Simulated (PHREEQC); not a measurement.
PHREEQC input (ion-association model, phreeqc.dat):

```
SOLUTION 1
  temp 25
  units mol/kgw
  pH 7 charge
  N(5) 0.58
  Cu(2) 0.29
  Cl 0.00025
  C(4) 1 CO2(g) -3.4
END
```

Output (species under 1e-08 mol/kgw left out):

```
Initial solution 1.

-----------------------------Solution composition------------------------------

	Elements           Molality       Moles

	C(4)              1.228e-05   1.228e-05  Equilibrium with CO2(g)
	Cl                2.500e-04   2.500e-04
	Cu(2)             2.900e-01   2.900e-01
	N(5)              5.800e-01   5.800e-01

----------------------------Description of solution----------------------------

                                       pH  =   3.683      Charge balance
                                       pe  =   4.000
    Specific Conductance (µS/cm,  25°C)  = 40406
                        Density (g/cm³)  =   1.04055
                               Volume (L)  =   1.01331
                        Activity of water  =   0.985
                 Ionic strength (mol/kgw)  =   8.702e-01
                       Mass of water (kg)  =   1.000e+00
                 Total alkalinity (eq/kg)  =  -2.500e-04
                       Total CO2 (mol/kg)  =   1.228e-05
                       Temperature (°C)  =  25.00
                  Electrical balance (eq)  =   1.693e-13
 Percent error, 100*(Cat-|An|)/(Cat+|An|)  =   0.00
                               Iterations  =  11
                                  Total H  = 1.110127e+02
                                  Total O  = 5.724627e+01

----------------------------Distribution of species----------------------------

                                               Log       Log       Log    mole V
   Species          Molality    Activity  Molality  Activity     Gamma  cm³/mol

   H+              2.775e-04   2.073e-04    -3.557    -3.683    -0.127      0.00
   H2O             5.551e+01   9.852e-01     1.744    -0.006     0.000     18.07
C(4)          1.228e-05
   CO2             1.109e-05   1.355e-05    -4.955    -4.868     0.087     34.43
   CuHCO3+         1.153e-06   8.885e-07    -5.938    -6.051    -0.113     (0)
   HCO3-           4.325e-08   2.863e-08    -7.364    -7.543    -0.179     27.54
Cl            2.500e-04
   Cl-             2.140e-04   1.318e-04    -3.669    -3.880    -0.210     18.89
   CuCl+           3.595e-05   2.198e-05    -4.444    -4.658    -0.214      2.18
Cu(2)         2.900e-01
   Cu+2            2.899e-01   6.193e-02    -0.538    -1.208    -0.670    -25.19
   CuCl+           3.595e-05   2.198e-05    -4.444    -4.658    -0.214      2.18
   Cu2(OH)2+2      1.073e-05   3.789e-06    -4.969    -5.422    -0.452     (0)
   CuOH+           4.814e-06   2.942e-06    -5.318    -5.531    -0.214     (0)
   CuHCO3+         1.153e-06   8.885e-07    -5.938    -6.051    -0.113     (0)
   Cu(OH)2         2.391e-08   2.921e-08    -7.621    -7.534     0.087     (0)
N(5)          5.800e-01
   NO3-            5.800e-01   3.277e-01    -0.237    -0.484    -0.248     30.42

------------------------------Saturation indices-------------------------------

  Phase               SI** log IAP   log K(298 K,   1 atm)

  CO2(g)           -3.40     -4.87   -1.47  CO2	 Pressure   0.0 atm, phi 1.000
  H2(g)           -15.42    -18.52   -3.10  H2
  H2O(g)           -1.51     -0.01    1.50  H2O
  O2(g)           -52.47    -55.36   -2.89  O2

**For a gas, SI = log10(fugacity). Fugacity = pressure * phi / 1 atm.
  For ideal gases, phi = 1.
```

This is a speciation only: nothing precipitates in the calculation. Caution: at this ionic strength the ion-association model is outside its range; a Pitzer model would be the better tool where its parameters exist. Rows of some solids may be left out of the saturation table. The pe isn't typed and stays at its default of 4, so the indices of metals, sulfur and redox gases mean little.
